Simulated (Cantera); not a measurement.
A perfectly stirred reactor is fed with C₂H₄ : O₂ : N₂ = 1 : 3.75 : 14.1 (molar parts), at 19.0 bar; it is adiabatic with a 300 K inlet, and is followed from long to short residence time, starting on the burning branch (τ in s: 0.36, 0.11, 0.031, 0.0092, 0.0027, 0.0008, 0.00023, 6.9e-05, 2e-05, 6e-06).

Model: GRI-Mech 3.0 (53 species, 325 reactions), integrated in Cantera. GRI-Mech 3.0 was tuned for natural gas; its chemistry of ethylene as a main component is partial and can be far from experiment. The pressure lies above the range GRI-Mech 3.0 was tuned for (to about 10 atm).

**Question.** What does this change do: inlet temperature 300 to 725 K?

**Answer.** 
```json
[
 {"quantity": "blow-out, bracketed by the residence times tried", "before": "burning at 20.0 µs, out at 6.00 µs", "after": "burning at 6.00 µs, the shortest tried"},
 {"quantity": "x(C₂H₄) at τ = 0.360 s", "before": "7.57e-8", "after": "1.90e-8"},
 {"quantity": "x(O₂) at τ = 0.360 s", "before": "0.0378", "after": "0.0363"},
 {"quantity": "x(CH₃) at τ = 0.360 s", "before": "5.53e-9", "after": "2.39e-9"},
 {"quantity": "x(CH₂O) at τ = 0.360 s", "before": "5.74e-9", "after": "2.09e-9"},
 {"quantity": "x(C₂H₆) at τ = 0.360 s", "before": "<1e-12", "after": "<1e-12"},
 {"quantity": "x(C₂H₄) at τ = 0.800 ms", "before": "2.14e-5", "after": "7.33e-6"},
 {"quantity": "x(O₂) at τ = 0.800 ms", "before": "0.0407", "after": "0.0403"},
 {"quantity": "x(CH₃) at τ = 0.800 ms", "before": "1.82e-6", "after": "9.64e-7"},
 {"quantity": "x(CH₂O) at τ = 0.800 ms", "before": "1.84e-6", "after": "8.56e-7"},
 {"quantity": "x(C₂H₆) at τ = 0.800 ms", "before": "6.84e-11", "after": "7.06e-12"}
]
```

**Question.** What does this change do: inlet temperature 300 to 750 K?

**Answer.** 
```json
[
 {"quantity": "blow-out, bracketed by the residence times tried", "before": "burning at 20.0 µs, out at 6.00 µs", "after": "burning at 6.00 µs, the shortest tried"},
 {"quantity": "x(C₂H₄) at τ = 0.360 s", "before": "7.57e-8", "after": "1.76e-8"},
 {"quantity": "x(O₂) at τ = 0.360 s", "before": "0.0378", "after": "0.0362"},
 {"quantity": "x(CH₃) at τ = 0.360 s", "before": "5.53e-9", "after": "2.28e-9"},
 {"quantity": "x(CH₂O) at τ = 0.360 s", "before": "5.74e-9", "after": "1.99e-9"},
 {"quantity": "x(C₂H₆) at τ = 0.360 s", "before": "<1e-12", "after": "<1e-12"},
 {"quantity": "x(C₂H₄) at τ = 0.800 ms", "before": "2.14e-5", "after": "6.86e-6"},
 {"quantity": "x(O₂) at τ = 0.800 ms", "before": "0.0407", "after": "0.0403"},
 {"quantity": "x(CH₃) at τ = 0.800 ms", "before": "1.82e-6", "after": "9.23e-7"},
 {"quantity": "x(CH₂O) at τ = 0.800 ms", "before": "1.84e-6", "after": "8.15e-7"},
 {"quantity": "x(C₂H₆) at τ = 0.800 ms", "before": "6.84e-11", "after": "6.40e-12"}
]
```

**Question.** What does this change do: O2 3.75 to 2.3 parts?

**Answer.** 
| quantity | before | after |
|---|---|---|
| blow-out, bracketed by the residence times tried | burning at 20.0 µs, out at 6.00 µs | burning at 0.230 ms, out at 69.0 µs |
| x(C₂H₄) at τ = 0.360 s | 7.57e-8 | 1.48e-5 |
| x(O₂) at τ = 0.360 s | 0.0378 | 7.41e-5 |
| x(CH₃) at τ = 0.360 s | 5.53e-9 | 9.60e-6 |
| x(CH₂O) at τ = 0.360 s | 5.74e-9 | 1.09e-6 |
| x(C₂H₆) at τ = 0.360 s | <1e-12 | 1.78e-7 |
| x(C₂H₄) at τ = 0.800 ms | 2.14e-5 | 0.000545 |
| x(O₂) at τ = 0.800 ms | 0.0407 | 0.00375 |
| x(CH₃) at τ = 0.800 ms | 1.82e-6 | 0.000108 |
| x(CH₂O) at τ = 0.800 ms | 1.84e-6 | 3.73e-5 |
| x(C₂H₆) at τ = 0.800 ms | 6.84e-11 | 9.90e-6 |
